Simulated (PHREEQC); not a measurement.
Reverse-osmosis reject (model solution)

A made-up water analysis in mmol/kgw, 25 °C, pH 6.38, pe 8.9:

```json
[
 {"constituent": "Na", "mmol/kgw": "67.1"},
 {"constituent": "K", "mmol/kgw": "1.34"},
 {"constituent": "Ca", "mmol/kgw": "0.425"},
 {"constituent": "Mg", "mmol/kgw": "8.36"},
 {"constituent": "Cl", "mmol/kgw": "76"},
 {"constituent": "S(6)", "mmol/kgw": "4.95"},
 {"constituent": "Alkalinity (meq/kgw)", "mmol/kgw": "0.0153"},
 {"constituent": "Pb", "mmol/kgw": "0.212"},
 {"constituent": "Ba", "mmol/kgw": "0.02"},
 {"constituent": "Zn", "mmol/kgw": "0.656"},
 {"constituent": "O(0) (counted as O atoms)", "mmol/kgw": "0.52"},
 {"constituent": "F", "mmol/kgw": "0.3"},
 {"constituent": "Sr", "mmol/kgw": "0.0714"}
]
```

Valence states are taken as typed.

Equilibrium calculation in PHREEQC: ion-association model, wateq4f.dat.

Each row changes one thing in this solution. This is a speciation only: nothing precipitates in the calculation.

| case | ionic strength (mol/kgw) | Mg+2 (mol/kgw) | SO4-2 (mol/kgw) | MgSO4 (mol/kgw) | Zn+2 (mol/kgw) | NaSO4- (mol/kgw) | SI of Matlockite (PbClF) | SI of Pb(OH)2 (Pb(OH)2) |
|---|---|---|---|---|---|---|---|---|
| as made | 0.0963 | 0.00740 | 0.00346 | 0.000909 | 0.000540 | 0.000432 | -0.03 | +0.11 |
| Zn from 0.656 to 1.97 mmol/kgw | ___ | 0.00743 | 0.00337 | ___ | 0.00163 | 0.000419 | -0.03 | +0.11 |
| S(6) from 4.95 to 9.9 mmol/kgw | ___ | 0.00668 | 0.00711 | 0.00163 | ___ | 0.000868 | -0.08 | ___ |
| pH from 6.38 to 5.88 at the same alkalinity | 0.0963 | 0.00740 | 0.00345 | 0.000909 | 0.000540 | 0.000432 | -0.03 | -0.89 |

### Question
Complete the blanks.

### Answer

- Zn from 0.656 to 1.97 mmol/kgw, ionic strength (mol/kgw): 0.0983
- Zn from 0.656 to 1.97 mmol/kgw, MgSO4 (mol/kgw): 0.000879
- S(6) from 4.95 to 9.9 mmol/kgw, ionic strength (mol/kgw): 0.102
- S(6) from 4.95 to 9.9 mmol/kgw, Zn+2 (mol/kgw): 0.000488
- S(6) from 4.95 to 9.9 mmol/kgw, SI of Pb(OH)2 (Pb(OH)2): +0.06

Complexes and solids missing from the database can't appear. Some of these states are supersaturated (in Barite, Larnakite, Anglesite, for instance).
